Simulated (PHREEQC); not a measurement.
Make-up at 25 °C: 0.0025 mol/kgw Ag2SO4, 0.015 mol/kgw Rb2SO4, 0.00022 mol/kgw ZnSO4 and 0.00026 mol/kgw Sr(NO3)2. Closed to the air; pH follows from the charge balance.

The numbers come from PHREEQC with the ion-association model, wateq4f.dat.

This is a speciation only: nothing precipitates in the calculation.

Question: Order these Zn species by the share of Zn that they hold, largest first: Zn(SO4)2-2, Zn+2, ZnOH+, ZnSO4.

Answer: Zn+2 (51 %), ZnSO4 (43 %), Zn(SO4)2-2 (6.1 %), ZnOH+ (0.15 %)

The pH is 6.67 and the ionic strength 0.0520 mol/kgw. Examples of supersaturated solids here: Celestite. Others may be too.
